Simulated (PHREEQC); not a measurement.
## Buffer: an equilibrium model

Dissolve 31 mmol/kgw KH2PO4, 0.22 mmol/kgw NaOH and 1 mmol/kgw NaCl at 25 °C. It is in equilibrium with CO2 at log p = -3.4 (atm). Otherwise closed; pH follows from the charge balance.

Equilibrium calculation in PHREEQC: ion-association model, phreeqc.dat.

No solid was allowed to form.

Problem. What pH, specific conductance does the model give?

Solution. pH 4.93; specific conductance 3040 µS/cm.

Problem. In which forms is C present?

Solution. CO2 96 %, HCO3- 4.3 % of the C.
